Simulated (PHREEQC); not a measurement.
Predominance of Cd at 25 °C: total Cd 0.004 mol/kgw, in an inert sodium salt; pH is set by adding NaOH or an inert acid, and the ionic strength runs from 0.12 to 0.65 mol/kgw over the map. No CO2 enters from the air. The second axis is log10 of total C(4) in mol/kgw; Cd is present as Cd, under 0.21 atm of O2. Solids allowed: Cd(OH)2, Otavite. Others were left out.  Each point names the form that holds most of the Cd.

Computed with PHREEQC (ion-association model, wateq4f.dat).

```
log total C(4) | pH from 1 to 13 in steps of 1
    -1 | 1  1  1  1  3  3  3  3  3  3  3  2  2
 -1.42 | 1  1  1  1  3  3  3  3  3  3  3  2  2
 -1.83 | 1  1  1  1  3  3  3  3  3  3  3  2  2
 -2.25 | 1  1  1  1  1  3  3  3  3  3  3  2  2
 -2.67 | 1  1  1  1  1  3  3  3  3  3  2  2  2
 -3.08 | 1  1  1  1  1  1  1  1  2  2  2  2  2
  -3.5 | 1  1  1  1  1  1  1  1  2  2  2  2  2
 -3.92 | 1  1  1  1  1  1  1  1  2  2  2  2  2
 -4.33 | 1  1  1  1  1  1  1  1  2  2  2  2  2
 -4.75 | 1  1  1  1  1  1  1  1  2  2  2  2  2
 -5.17 | 1  1  1  1  1  1  1  1  2  2  2  2  2
 -5.58 | 1  1  1  1  1  1  1  1  2  2  2  2  2
    -6 | 1  1  1  1  1  1  1  1  2  2  2  2  2
```

Key: 1 = Cd+2, 2 = Cd(OH)2 (solid), 3 = Otavite (solid).

Phases and species missing from the database can't appear, and slow reactions may keep a real system off this map.
